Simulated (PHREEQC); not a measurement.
PHREEQC input (ion-association model, phreeqc.dat):

```
SOLUTION 1
  temp 25
  units mmol/kgw
  pH 7 charge
END
USE solution 1
INCREMENTAL_REACTIONS true
KINETICS 1
  Quartz
    -formula SiO2
    -m0 1.2
    -parms 13 1
  -steps 6.25e+06 6.25e+06 6.25e+06 6.25e+06 6.25e+06 6.25e+06 6.25e+06 6.25e+06 6.25e+06 6.25e+06 6.25e+06 6.25e+06 6.25e+06 6.25e+06 6.25e+06 6.25e+06
  -cvode true
EQUILIBRIUM_PHASES 1
  CO2(g) -0.5 10
  O2(g) -0.68 10
SELECTED_OUTPUT 1
  -reset false
  -pH true
  -pe true
  -ionic_strength true
  -water true
  -kinetic_reactants Quartz
  -totals C Si C(-4) C(4)
  -molalities H+ H4SiO4 CO3-2 OH- O2 HCO3- CO2 (CO2)2 H3SiO4- H2SiO4-2
  -saturation_indices Quartz
PRINT
  -reset false
END
```

Selected output (columns that matter, 11 of 16 rows; time (s) added in front):

```
time (s)	mu	Si	m_H4SiO4	si_Quartz	dk_Quartz
6.25e+06	6.9782e-05	1.9613e-06	1.9613e-06	-1.7269	-1.9613e-06
1.875e+07	6.9782e-05	5.7743e-06	5.7742e-06	-1.2579	-1.8884e-06
2.5e+07	6.9782e-05	7.6272e-06	7.6272e-06	-1.1371	-1.8529e-06
3.125e+07	6.9782e-05	9.4454e-06	9.4454e-06	-1.0442	-1.8182e-06
4.375e+07	6.9782e-05	1.298e-05	1.298e-05	-0.9061	-1.7506e-06
5.625e+07	6.9782e-05	1.6383e-05	1.6383e-05	-0.805	-1.6855e-06
6.25e+07	6.9782e-05	1.8037e-05	1.8037e-05	-0.7633	-1.6538e-06
6.875e+07	6.9782e-05	1.966e-05	1.966e-05	-0.7258	-1.6228e-06
8.125e+07	6.9782e-05	2.2814e-05	2.2814e-05	-0.6612	-1.5624e-06
9.375e+07	6.9782e-05	2.5852e-05	2.5852e-05	-0.6069	-1.5043e-06
1e+08	6.9782e-05	2.7328e-05	2.7328e-05	-0.5828	-1.4761e-06
```

Complexes and solids missing from the database can't appear.
